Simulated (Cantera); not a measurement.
What does this Cantera script print?

```python
import numpy as np
import cantera as ct

gas_names = [...]  # 109 gases of nasa_gas.yaml made of C, Cl, H, Si
cond_names = """
    C(gr) C6H6(L) C7H8(L) C8H18(L),n-octa Si(cr) Si(L) SiC(b)
""".split()


# ... load() reads the species with a 1 bar reference pressure and builds the phases ...
atoms = {
    'CH3SiCl3': {'C': 1, 'H': 3, 'Si': 1, 'CL': 3},
    'H2': {'H': 2},
}
top_T = {'C(gr)': 4500, 'SiC(b)': 3050}  # K; cautious upper limits of use, not melting points


# ... equilibrate(T, P, feed) seeds the gas with the atoms and calls Mixture.equilibrate('TP', solver="vcs", rtol=1e-11, max_steps=5000) ...
results = []
P = 2200  # Pa
for T in [2198, 2223, 2248, 2273, 2298, 2323, 2348, 2373, 2398, 2423, 2448]:
    for m in [54, 77, 110, 150, 220, 310, 440, 620, 870, 1200, 1700]:
        feed = {'CH3SiCl3': 1, 'H2': m}  # mol
        mix = equilibrate(T, P, feed)
        results.append((T, P, feed, dict(zip(mix.species_names, mix.species_moles))))

for T, P, feed, n in results:
    print(f"{T:7g} {feed['H2']:10.4g}  " + (" + ".join(c for c in cond_names if n.get(c, 0) > 1e-12) or "gas only"))
```

Result:

```
   2198         54  SiC(b)
   2198         77  SiC(b)
   2198        110  SiC(b)
   2198        150  SiC(b)
   2198        220  SiC(b)
   2198        310  SiC(b)
   2198        440  gas only
   2198        620  gas only
   2198        870  gas only
   2198       1200  gas only
   2198       1700  gas only
   2223         54  SiC(b)
   2223         77  SiC(b)
   2223        110  SiC(b)
   2223        150  SiC(b)
   2223        220  SiC(b)
   2223        310  gas only
   2223        440  gas only
   2223        620  gas only
   2223        870  gas only
   2223       1200  gas only
   2223       1700  gas only
   2248         54  SiC(b)
   2248         77  SiC(b)
   2248        110  SiC(b)
   2248        150  SiC(b)
   2248        220  gas only
   2248        310  gas only
   2248        440  gas only
   2248        620  gas only
   2248        870  gas only
   2248       1200  gas only
   2248       1700  gas only
   2273         54  SiC(b)
   2273         77  SiC(b)
   2273        110  SiC(b)
   2273        150  gas only
   2273        220  gas only
   2273        310  gas only
   2273        440  gas only
   2273        620  gas only
   2273        870  gas only
   2273       1200  gas only
   2273       1700  gas only
   2298         54  SiC(b)
   2298         77  SiC(b)
   2298        110  gas only
   2298        150  gas only
   2298        220  gas only
   2298        310  gas only
   2298        440  gas only
   2298        620  gas only
   2298        870  gas only
   2298       1200  gas only
   2298       1700  gas only
   2323         54  C(gr) + SiC(b)
   2323         77  SiC(b)
   2323        110  gas only
   2323        150  gas only
   2323        220  gas only
   2323        310  gas only
   2323        440  gas only
   2323        620  gas only
   2323        870  gas only
   2323       1200  gas only
   2323       1700  gas only
   2348         54  C(gr) + SiC(b)
   2348         77  gas only
   2348        110  gas only
   2348        150  gas only
   2348        220  gas only
   2348        310  gas only
   2348        440  gas only
   2348        620  gas only
   2348        870  gas only
   2348       1200  gas only
   2348       1700  gas only
   2373         54  C(gr)
   2373         77  gas only
   2373        110  gas only
   2373        150  gas only
   2373        220  gas only
   2373        310  gas only
   2373        440  gas only
   2373        620  gas only
   2373        870  gas only
   2373       1200  gas only
   2373       1700  gas only
   2398         54  gas only
   2398         77  gas only
   2398        110  gas only
   2398        150  gas only
   2398        220  gas only
   2398        310  gas only
   2398        440  gas only
   2398        620  gas only
   2398        870  gas only
   2398       1200  gas only
   2398       1700  gas only
   2423         54  gas only
   2423         77  gas only
   2423        110  gas only
   2423        150  gas only
   2423        220  gas only
   2423        310  gas only
   2423        440  gas only
   2423        620  gas only
   2423        870  gas only
   2423       1200  gas only
   2423       1700  gas only
   2448         54  gas only
   2448         77  gas only
   2448        110  gas only
   2448        150  gas only
   2448        220  gas only
   2448        310  gas only
   2448        440  gas only
   2448        620  gas only
   2448        870  gas only
   2448       1200  gas only
   2448       1700  gas only
```

Method: chemical equilibrium by Gibbs-energy minimisation in Cantera with the NASA 1993 tables (ideal gas, pure condensed phases). The feed counts by its element totals alone. The tables' values for SiCl3 are old estimates.
